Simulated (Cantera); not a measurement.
A perfectly stirred reactor is fed with 5.17 % C2H6, 19.9 % O2, 74.9 % N2, at 458 Torr; it is adiabatic with a 800 K inlet, and is followed from long to short residence time, starting on the burning branch (τ in s: 0.14, 0.063, 0.029, 0.013, 0.0062, 0.0029, 0.0013, 0.00061, 0.00028, 0.00013, 6e-05).

Detailed kinetics in Cantera: GRI-Mech 3.0 (53 species, 325 reactions).

x: mole fraction; the columns are a selection and need not sum to one.

```
τ (s)    T (K)    x C2H6    x O2    x HO2      x NO    x NO2    x N2O
-------  -----  --------  ------  -------  --------  -------  -------
0.14      2408   8.66e-8  0.0231  2.23e-6   0.00491  1.20e-6  2.54e-7
0.063     2401   1.91e-7  0.0239  2.26e-6   0.00399  9.48e-7  2.47e-7
0.029     2386   4.13e-7  0.0250  2.28e-6   0.00288  6.46e-7  2.27e-7
0.013     2356   9.11e-7  0.0268  2.33e-6   0.00177  3.55e-7  1.92e-7
0.0062    2313   1.87e-6  0.0287  2.48e-6  0.000998  1.70e-7  1.57e-7
0.0029    2257   3.88e-6  0.0309      [?]  0.000509  7.26e-8  1.29e-7
0.0013    2194   8.32e-6  0.0332      [?]  0.000248  3.01e-8  1.09e-7
0.00061   2136   1.73e-5  0.0354      [?]  0.000135  1.47e-8  9.76e-8
0.00028   2081   3.79e-5  0.0381      [?]   7.92e-5  8.22e-9  8.92e-8
0.00013   2029   8.90e-5  0.0422      [?]   5.08e-5  5.35e-9  8.18e-8
6.0e-5    1957  0.000267  0.0515      [?]   3.09e-5  4.08e-9  6.76e-8
```

**Question.** Some entries are withheld; supply them.

**Answer.** 
- 0.0029, x HO2: 2.85e-6
- 0.0013, x HO2: 3.56e-6
- 0.00061, x HO2: 4.64e-6
- 0.00028, x HO2: 6.50e-6
- 0.00013, x HO2: 1.05e-5
- 6.0e-5, x HO2: 2.58e-5
